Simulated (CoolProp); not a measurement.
Values from CoolProp's reference Helmholtz-energy equation of state, Akasaka 2012.

Q: Give the vapour pressure (bar), liquid density (kg/m³), vapour density (kg/m³), liquid cp (kJ/(kg K)) of saturated CF3OCH3 (HFE-143m) at 304.6, 342.8 K.

A: 
| T (K) | p (bar) | liquid density (kg/m³) | vapour density (kg/m³) | liquid cp (kJ/(kg K)) |
|---|---|---|---|---|
| 304.6 | 6.91 | 1070 | 33.1 | 1.50 |
| 342.8 | 17.8 | 911 | 93.7 | 1.80 |
